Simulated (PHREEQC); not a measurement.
A solution holds 0.0019 mol CaSO4 and 0.00019 mol ZnCl2 per kg of water, at 25 °C. Closed to the air; pH follows from the charge balance.

Model: ion-association model, phreeqc.dat, run in PHREEQC.

Problem. Give the saturation index SI = log(IAP/K) of Zn(OH)2(e) (Zn(OH)2), Gypsum (CaSO4:2H2O), before anything precipitates. Which could form?

Solution. Zn(OH)2(e) -2.56; Gypsum -1.29. All of them are undersaturated. (pH 6.45.)
